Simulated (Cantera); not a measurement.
**Adiabatic ignition**

An adiabatic, constant-pressure homogeneous reactor starts with C₂H₄ : O₂ : N₂ = 1 : 9.68 : 36.4 (molar parts), at 1400 K and 1700000 Pa.

Detailed kinetics in Cantera: GRI-Mech 3.0 (53 species, 325 reactions). GRI-Mech 3.0 was tuned for natural gas; its chemistry of ethylene as a main component is partial and can be far from experiment. The pressure lies above the range GRI-Mech 3.0 was tuned for (to about 10 atm).

```json
[
 {"t (s)": "9.00e-6", "T (K)": "1400", "x C₂H₄": "0.0212", "x O₂": "0.206", "x OH": "5.47e-9", "x HCO": "2.10e-10", "x NO": "<1e-12"},
 {"t (s)": "3.62e-5", "T (K)": "2062", "x C₂H₄": "<1e-12", "x O₂": "0.144", "x OH": "0.00296", "x HCO": "3.64e-9", "x NO": "6.17e-6"},
 {"t (s)": "0.000146", "T (K)": "2147", "x C₂H₄": "<1e-12", "x O₂": "0.141", "x OH": "0.00116", "x HCO": "2.49e-12", "x NO": "2.19e-5"},
 {"t (s)": "0.000586", "T (K)": "2147", "x C₂H₄": "<1e-12", "x O₂": "0.141", "x OH": "0.00116", "x HCO": "2.39e-12", "x NO": "5.34e-5"},
 {"t (s)": "0.00236", "T (K)": "2146", "x C₂H₄": "<1e-12", "x O₂": "0.141", "x OH": "0.00115", "x HCO": "2.38e-12", "x NO": "0.000179"},
 {"t (s)": "0.00949", "T (K)": "2145", "x C₂H₄": "<1e-12", "x O₂": "0.141", "x OH": "0.00115", "x HCO": "2.34e-12", "x NO": "0.000672"},
 {"t (s)": "0.0382", "T (K)": "2141", "x C₂H₄": "<1e-12", "x O₂": "0.140", "x OH": "0.00113", "x HCO": "2.22e-12", "x NO": "0.00245"},
 {"t (s)": "0.154", "T (K)": "2132", "x C₂H₄": "<1e-12", "x O₂": "0.138", "x OH": "0.00108", "x HCO": "1.95e-12", "x NO": "0.00653"},
 {"t (s)": "0.618", "T (K)": "2127", "x C₂H₄": "<1e-12", "x O₂": "0.137", "x OH": "0.00106", "x HCO": "1.84e-12", "x NO": "0.00851"},
 {"t (s)": "2.49", "T (K)": "2127", "x C₂H₄": "<1e-12", "x O₂": "0.137", "x OH": "0.00106", "x HCO": "1.84e-12", "x NO": "0.00853"},
 {"t (s)": "10.0", "T (K)": "2127", "x C₂H₄": "<1e-12", "x O₂": "0.137", "x OH": "0.00106", "x HCO": "1.84e-12", "x NO": "0.00853"}
]
```
x: mole fraction; the columns are a selection and need not sum to one.

```yaml
time_of_steepest_temperature_rise: 26.5 µs
temperature at 10.0 s: 2127 K
equilibrium_temperature: 2127 K
x(C₂H₄) at 10.0 s: <1e-12 (gas-phase equilibrium <1e-12)
x(O₂) at 10.0 s: 0.137 (gas-phase equilibrium 0.137)
x(OH) at 10.0 s: 0.00106 (gas-phase equilibrium 0.00106)
```
